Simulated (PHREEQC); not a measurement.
4 g of hydrous ferric oxide (600 m²/g; 0.2 weak and 0.005 strong sites per Fe, Dzombak-Morel constants, diffuse double layer) in 1 kg of water with 0.05 mol/kgw of an inert sodium salt and 2e-05 mol ZnCl2 and 0.0025 mol CuCl2, at 25 °C; the pH is set by adding NaOH or the inert anion's acid. O2 is buffered at 0.21 atm. The system is closed to CO2. No solid was allowed to form.

Base run: PHREEQC, ion-association model, wateq4f.dat. Each further column changes one thing. The table gives Cu sorbed (%).

```tsv
pH	base	no electrostatic term (-no_edl)	background salt from 0.05 to 0.005 mol/kgw	oxide from 4 to 20 g/kgw	0.01 mol/kgw SrCl2 added
3	0.5	0.5	[?]	2.1	0.4
4	12.7	14.2	13.2	47.0	12.2
5	78.0	[?]	73.9	97.2	77.9
6	99.2	99.8	[?]	99.9	99.2
7	100.0	100.0	99.9	100.0	100.0
8	100.0	100.0	99.9	100.0	99.9
9	99.9	99.8	99.9	100.0	[?]
```

Question: Complete the blanks.

Answer: 
- 3, background salt from 0.05 to 0.005 mol/kgw: 0.6
- 5, no electrostatic term (-no_edl): 88.1
- 6, background salt from 0.05 to 0.005 mol/kgw: 98.8
- 9, 0.01 mol/kgw SrCl2 added: 99.6

In at least one series the solution becomes supersaturated in solids that the run did not let form, among them Tenorite. The database's constant for dissolved Cu(OH)2 is higher than later reviews accept. The oxide is taken as insoluble; below pH 4 it would dissolve.
